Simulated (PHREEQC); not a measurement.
Predominance of Si at 25 °C: total Si 1e-05 mol/kgw, in an inert sodium salt; pH is set by adding NaOH or an inert acid, and the ionic strength runs from 0.10 to 0.55 mol/kgw over the map. No CO2 enters from the air. The second axis is log10 of total F in mol/kgw; Si is present as Si, under 0.21 atm of O2. Only these solids could form: Quartz.  Each point names the form that holds most of the Si.

Equilibrium calculation in PHREEQC: ion-association model, wateq4f.dat.

```
log total F | pH from 4 to 13 in steps of 0.56
    -1 | 44441111112222223
  -1.5 | 44411111111222223
    -2 | 41111111111222223
  -2.5 | 11111111111222223
    -3 | 11111111111222223
  -3.5 | 11111111111222223
    -4 | 11111111111222223
  -4.5 | 11111111111222223
    -5 | 11111111111222223
  -5.5 | 11111111111222223
    -6 | 11111111111222223
  -6.5 | 11111111111222223
    -7 | 11111111111222223
```

Key: 1 = H4SiO4 (aq), 2 = H3SiO4-, 3 = H2SiO4-2, 4 = SiF6-2.

Phases and species missing from the database can't appear, and slow reactions may keep a real system off this map. SiF6-2 is the database's only silicon fluoride.
